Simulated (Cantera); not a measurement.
# Thermodynamics of silicon oxide and oxynitride deposition, feed SiF4 + N2O + H2

A closed system holds: 1 mol SiF4, 0.66 mol N2O, a varied amount of H2, held at 0.00133 bar.

Cantera equilibrium calculation (NASA polynomials, part measured and part estimated; ideal gas, pure solids and liquids). Candidate condensed phases: H2O, Si, SiO2, Si2N2O, Si3N4; 58 gas species. The tables' values for SiF2, SiF3 are old estimates. The tables hold silica as quartz up to 1696 K and as liquid above; real silica turns to tridymite and cristobalite and melts near 1996 K. Equilibrium is a limit: real reactors are often held back by kinetics, nucleation or transport.

Stable condensed phases:

```
T in °C \ n(H2) in mol
         0.19 0.36 0.65  1.2  2.2    4  7.3   13   25
   1425     A    A    A    A    A    A    A    B    B
   1400     A    A    A    A    A    A    A    B    B
   1375     A    A    A    A    A    A    A    A    B
   1350     A    A    A    A    A    A    A    A    B
   1325     A    A    A    A    A    A    A    A    B
   1300     A    A    A    A    A    A    A    A    A
   1275     A    A    A    A    A    A    A    A    A
   1250     A    A    A    A    A    A    A    A    A
   1225     A    A    A    A    A    A    A    A    A
   1200     A    A    A    A    A    A    A    A    A
   1175     A    A    A    A    A    A    A    A    A
   1150     A    A    A    A    A    A    A    A    A
   1125     A    A    A    A    A    A    A    A    A
   1100     A    A    A    A    A    A    A    A    A
```

A: SiO2; B: gas only.
